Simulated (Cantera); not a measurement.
# Titanium nitride, carbide and oxide coatings: Ti(NMe₂)₄ + CH₄ + N₂

Feed: 1 mol Ti(NMe₂)₄, 0.22 mol CH₄, 55 mol N₂, equilibrated at 1450 K.

These are equilibrium values from Cantera (NASA tables, ideal gas, pure condensed phases), not measurements of a reactor. Candidate condensed phases: C, C₆H₆, C₇H₈, C₈H₁₈, Ti, TiC, TiN; 93 gas species. The feed counts by its element totals alone. TiN, TiC: taken at fixed stoichiometry. Condensed phases not in the tables: solid solutions among these carbides, nitrides and lower oxides. Equilibrium is a limit: real reactors are often held back by kinetics, nucleation or transport.

| P (Pa) | log p N₂ | log p H₂ | log p H | log p HCN | n C(graphite) | n TiC(s) | n TiN(s) |
|---|---|---|---|---|---|---|---|
| 10 | -4.09 | -4.75 | -7.40 | -7.55 | 7.20 | 1.00 | 0 |
| 46 | -3.42 | -4.08 | -7.07 | -6.89 | 7.20 | 1.00 | 0 |
| 220 | -2.74 | -3.40 | -6.73 | -6.21 | 7.20 | 1.00 | 0 |
| 1000 | -2.09 | -2.74 | -6.40 | -5.55 | 8.20 | 0 | 1.00 |
| 4600 | -1.42 | -2.08 | -6.06 | -4.89 | 8.20 | 0 | 1.00 |
| 22000 | -0.74 | -1.40 | -5.73 | -4.21 | 8.20 | 0 | 1.00 |
| 100000 | -0.09 | -0.74 | -5.40 | -3.55 | 8.19 | 0 | 1.00 |
log p: log10 of the partial pressure in bar; n: condensed amount in mol.

From 10.0 Pa to 2.20 mbar the condensed part is C(graphite) + TiC(s). From 10.0 mbar to 1.00 bar the condensed part is C(graphite) + TiN(s).
